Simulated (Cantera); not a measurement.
Source: NASA polynomial tables (part measured, part estimated), evaluated in Cantera. Values are per mole of reaction as written; species without (g) are pure solids or liquids, kept so even where they would boil at 1 bar.

6 Hg(g) + N2(g) + 6 OH(g) ⇌ 2 NH3(g) + 6 HgO

```csv
T (K),ΔH° (kJ),ΔS° (J/K),ΔG° (kJ),log10 K
748,-1212.5,-1486.0,-101.1,7.06
773,-1209.9,-1482.4,-63.9,4.32
798,-1207.1,-1478.9,-26.9,1.76
823,___,___,___,___
848,___,___,___,___
873,-1198.5,-1468.6,83.6,-5.00
898,-1195.5,-1465.2,120.3,-7.00
923,___,___,___,___
948,___,___,___,___
```

Task: Fill in the missing entries.

Result: 
- 823, ΔH° (kJ): -1204.3
- 823, ΔS° (J/K): -1475.4
- 823, ΔG° (kJ): 10.0
- 823, log10 K: -0.63
- 848, ΔH° (kJ): -1201.4
- 848, ΔS° (J/K): -1472.0
- 848, ΔG° (kJ): 46.8
- 848, log10 K: -2.89
- 923, ΔH° (kJ): -1192.5
- 923, ΔS° (J/K): -1461.9
- 923, ΔG° (kJ): 156.9
- 923, log10 K: -8.88
- 948, ΔH° (kJ): -1189.4
- 948, ΔS° (J/K): -1458.6
- 948, ΔG° (kJ): 193.4
- 948, log10 K: -10.65
